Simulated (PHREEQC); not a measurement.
0.022 g of hydrous ferric oxide (600 m²/g; 0.2 weak and 0.005 strong sites per Fe, Dzombak-Morel constants, diffuse double layer) in 1 kg of water with 0.05 mol/kgw of an inert sodium salt and 0.0016 mmol/kgw NaAsO2 and 0.075 mmol/kgw NaF, at 25 °C; the pH is set by adding NaOH or the inert anion's acid. No oxygen is let in. The system is closed to CO2. Nothing may precipitate in this run.

All values are PHREEQC results (ion-association model, wateq4f.dat), not measurements.

```tsv
pH	As sorbed (%)	F sorbed (%)	surface charge σ (C/m²)	surface potential ψ (mV)
3	18.5	14.2	0.281	157
3.5	34.5	16.9	0.251	152
4	…	16.7	0.221	145
4.5	70.6	14.5	0.186	136
5	80.3	11.1	0.147	125
5.5	85.6	…	0.111	…
6	88.3	4.5	0.080	94
6.5	89.6	2.3	0.054	75
7	90.1	1.0	0.033	…
7.5	90.2	0.4	0.016	30
8	89.8	0.2	0.003	5
8.5	88.2	0.1	-0.010	-20
9	83.6	0.0	-0.026	-45
9.5	71.3	0.0	-0.046	-68
10	47.9	0.0	-0.074	-90
10.5	22.3	0.0	-0.111	-110
11	7.3	0.0	-0.158	-128
```

Q: What belongs in the gaps?

A: 
- 4, As sorbed (%): 54.4
- 5.5, F sorbed (%): 7.6
- 5.5, surface potential ψ (mV): 111
- 7, surface potential ψ (mV): 54

Species that the database lacks are ignored. The oxide is taken as insoluble; below pH 4 it would dissolve.
